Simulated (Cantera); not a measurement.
A Cantera script and its output.

```python
import numpy as np
import cantera as ct

gas = ct.Solution("gri30.yaml")
gas.TPX = 1050, 1500000, {'C2H4': 0.013, 'O2': 0.03, 'N2': 1}
inlet = ct.Reservoir(gas, clone=True)

reactor = ct.IdealGasConstPressureReactor(gas, energy="off", clone=False)
exhaust = ct.Reservoir(gas, clone=True)
tau = [2.1, 0.73, 0.25, 0.086, 0.029, 0.01, 0.0035, 0.0012, 0.00041][0]
for a, b in ((inlet, reactor), (reactor, exhaust)):
    ct.MassFlowController(a, b, mdot=lambda t: reactor.mass / tau)
net = ct.ReactorNet([reactor])
show = ['C2H4', 'O2', 'H', 'C2H6', 'HO2']

rows = []
print(f"{'tau/s':>10s}{'T/K':>9s}" + "".join(f"{s:>11s}" for s in show))
for tau in [2.1, 0.73, 0.25, 0.086, 0.029, 0.01, 0.0035, 0.0012, 0.00041]:
    net.initial_time = 0.0
    net.advance(30 * tau)
    before = gas.X
    net.advance(40 * tau)
    drift = np.max(np.abs(gas.X - before) / (gas.X + 1e-9))
    rows.append([gas.T, *gas[show].X, drift])
    print(f"{tau:10.3e}{gas.T:9.1f}" + "".join(f"{x:11.3e}" for x in gas[show].X))
```

It prints:

```
     tau/s      T/K       C2H4         O2          H       C2H6        HO2
 2.100e+00   1050.0  7.871e-04  4.489e-04  7.719e-08  4.061e-05  1.346e-06
 7.300e-01   1050.0  9.227e-04  7.646e-04  1.280e-07  3.989e-05  2.852e-06
 2.500e-01   1050.0  1.095e-03  1.326e-03  2.095e-07  3.706e-05  5.852e-06
 8.600e-02   1050.0  1.361e-03  2.337e-03  3.240e-07  3.253e-05  1.154e-05
 2.900e-02   1050.0  1.867e-03  4.286e-03  4.524e-07  2.664e-05  2.222e-05
 1.000e-02   1050.0  2.865e-03  7.761e-03  5.442e-07  2.122e-05  3.977e-05
 3.500e-03   1050.0  4.678e-03  1.298e-02  5.779e-07  1.700e-05  6.404e-05
 1.200e-03   1050.0  7.562e-03  1.969e-02  5.282e-07  1.197e-05  8.851e-05
 4.100e-04   1050.0  1.075e-02  2.588e-02  3.550e-07  4.913e-06  8.633e-05
```

Model: GRI-Mech 3.0 (53 species, 325 reactions), integrated in Cantera. GRI-Mech 3.0 was tuned for natural gas; its chemistry of ethylene as a main component is partial and can be far from experiment. The pressure lies above the range GRI-Mech 3.0 was tuned for (to about 10 atm). The temperature is held fixed by assumption; the heat of reaction is taken as removed at once.
